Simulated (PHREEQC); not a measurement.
PHREEQC input (Pitzer model, pitzer.dat):

```
SOLUTION 1
  temp 25
  units mol/kgw
  pH 7 charge
  S(6) 1.1
  Na 2.2036
  B 0.0072
  Cl 0.94
  Mg 0.47
  C(4) 1 CO2(g) 0
END
```

Output (species under 1e-10 mol/kgw left out):

```
Initial solution 1.

-----------------------------Solution composition------------------------------

	Elements           Molality       Moles

	B                 7.200e-03   7.200e-03
	C(4)              2.106e-02   2.106e-02  Equilibrium with CO2(g)
	Cl                9.400e-01   9.400e-01
	Mg                4.700e-01   4.700e-01
	Na                2.204e+00   2.204e+00
	S(6)              1.100e+00   1.100e+00

----------------------------Description of solution----------------------------

                                       pH  =   4.885      Charge balance
                                       pe  =   4.000
    Specific Conductance (µS/cm,  25°C)  = 99874
                        Density (g/cm³)  =   1.15224
                               Volume (L)  =   1.04363
                        Activity of water  =   0.932
                 Ionic strength (mol/kgw)  =   4.714e+00
                       Mass of water (kg)  =   1.000e+00
                 Total alkalinity (eq/kg)  =   3.600e-03
                       Total CO2 (mol/kg)  =   2.106e-02
                       Temperature (°C)  =  25.00
                  Electrical balance (eq)  =  -2.761e-12
 Percent error, 100*(Cat-|An|)/(Cat+|An|)  =  -0.00
                               Iterations  =  20
                         Gamma iterations  =   5
                      Osmotic coefficient  =   0.81878
                         Density of water  =   0.99704
                                  Total H  = 1.110378e+02
                                  Total O  = 5.997360e+01

----------------------------Distribution of species----------------------------

                                                    MacInnes  MacInnes
                                MacInnes       Log       Log       Log    mole V
   Species          Molality    Activity  Molality  Activity     Gamma  cm³/mol

   H+              1.556e-05   1.305e-05    -4.808    -4.885    -0.077      0.00
   OH-             2.331e-09   7.234e-10    -8.633    -9.141    -0.508      3.05
   H2O             5.551e+01   9.324e-01     1.744    -0.030     0.000     18.07
B             7.200e-03
   B(OH)3          7.197e-03   6.478e-03    -2.143    -2.189    -0.046     39.23
   B(OH)4-         1.566e-06   2.670e-07    -5.805    -6.573    -0.768     (0)
   MgB(OH)4+       1.228e-06   6.230e-07    -5.911    -6.206    -0.295     (0)
   B3O3(OH)4-      4.233e-09   7.104e-10    -8.373    -9.148    -0.775     (0)
C(4)          2.106e-02
   CO2             1.740e-02   3.384e-02    -1.760    -1.471     0.289     34.43
   HCO3-           3.661e-03   1.102e-03    -2.436    -2.958    -0.522     34.56
   CO3-2           3.168e-07   3.867e-09    -6.499    -8.413    -1.913      6.98
   MgCO3           3.050e-07   3.050e-07    -6.516    -6.516     0.000    -17.09
Cl            9.400e-01
   Cl-             9.400e-01   5.526e-01    -0.027    -0.258    -0.231     19.89
Mg            4.700e-01
   Mg+2            4.700e-01   9.309e-02    -0.328    -1.031    -0.703    -18.34
   MgB(OH)4+       1.228e-06   6.230e-07    -5.911    -6.206    -0.295     (0)
   MgCO3           3.050e-07   3.050e-07    -6.516    -6.516     0.000    -17.09
   MgOH+           2.409e-08   1.033e-08    -7.618    -7.986    -0.368     (0)
Na            2.204e+00
   Na+             2.204e+00   1.403e+00     0.343     0.147    -0.196      0.95
S(6)          1.100e+00
   SO4-2           1.100e+00   2.136e-02     0.041    -1.670    -1.712     24.98
   HSO4-           4.952e-05   2.655e-05    -4.305    -4.576    -0.271     41.89

------------------------------Saturation indices-------------------------------

  Phase               SI** log IAP   log K(298 K,   1 atm)

  Bischofite       -6.32     -1.73    4.59  MgCl2:6H2O
  Borax           -11.31      1.16   12.46  Na2(B4O5(OH)4):8H2O
  Boric_acid,s     -2.16     -2.19   -0.03  B(OH)3
  Brucite          -8.43    -19.31  -10.88  Mg(OH)2
  Burkeite        -10.10    -10.87   -0.77  Na6CO3(SO4)2
  CO2(g)           -0.00     -1.47   -1.47  CO2	 Pressure   1.0 atm, phi 0.994
  Epsomite         -1.07     -2.91   -1.85  MgSO4:7H2O
  H2O(g)           -1.53     -0.03    1.50  H2O
  Halite           -1.69     -0.11    1.58  NaCl
  Hexahydrite      -1.32     -2.88   -1.57  MgSO4:6H2O
  Kieserite        -2.46     -2.73   -0.27  MgSO4:H2O
  Leonhardite      -1.94     -2.82   -0.89  MgSO4:4H2O
  Magnesite        -1.61     -9.44   -7.83  MgCO3
  MgCl2_2H2O      -16.16     -1.61   14.56  MgCl2:2H2O
  MgCl2_4H2O       -8.65     -1.67    6.98  MgCl2:4H2O
  Mirabilite       -0.44     -1.68   -1.24  Na2SO4:10H2O
  NaB5O8:5H2O     -11.75     -5.85    5.89  NaB5O8:5H2O
  NaBO2:4H2O       -6.82      2.75    9.57  NaBO2:4H2O
  Nahcolite        -2.41    -13.15  -10.74  NaHCO3
  Natron           -7.60     -8.42   -0.82  Na2CO3:10H2O
  Pentahydrite     -1.57     -2.85   -1.28  MgSO4:5H2O
  Thenardite       -1.08     -1.38   -0.30  Na2SO4
  Trona            -9.95    -21.33  -11.38  Na3H(CO3)2:2H2O

**For a gas, SI = log10(fugacity). Fugacity = pressure * phi / 1 atm.
  For ideal gases, phi = 1.
```

No solid was allowed to form. In brines, pH and single-ion activities rest on the MacInnes convention. Rows of some solids may be left out of the saturation table. The pe isn't typed and stays at its default of 4, so the indices of metals, sulfur and redox gases mean little.
